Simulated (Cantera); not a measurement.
A closed system holds: 1 mol CuO, 1.9 mol CH4, 2.3 mol N2, 11 mol CO, held at 1800 K.

Method: chemical equilibrium by Gibbs-energy minimisation in Cantera with the NASA 1993 tables (ideal gas, pure condensed phases). Candidate condensed phases: C, C6H6, C7H8, C8H18, Cu, CuO, Cu(OH)2, Cu2O, H2O; 139 gas species. The numbers say what is thermodynamically allowed, not how fast it happens.

Task: Which condensed phases are stable at each of these points (P (Pa)): 10, 42, 180, 750, 3200, 13000, 56000, 240000, 1000000?

Result: 
```
P (Pa)      condensed phases  Cu condensed (%)
-------  -------------------  ----------------
10               C(graphite)               0.0
42               C(graphite)               0.0
180              C(graphite)               0.0
750              C(graphite)               0.0
3200     C(graphite) + Cu(l)              68.7
13000    C(graphite) + Cu(l)              92.4
56000    C(graphite) + Cu(l)              98.2
240000   C(graphite) + Cu(l)              99.6
1000000  C(graphite) + Cu(l)              99.9
```

From 10.0 Pa to 750 Pa the condensed part is C(graphite). From 3200 Pa to 1000000 Pa the condensed part is C(graphite) + Cu(l).
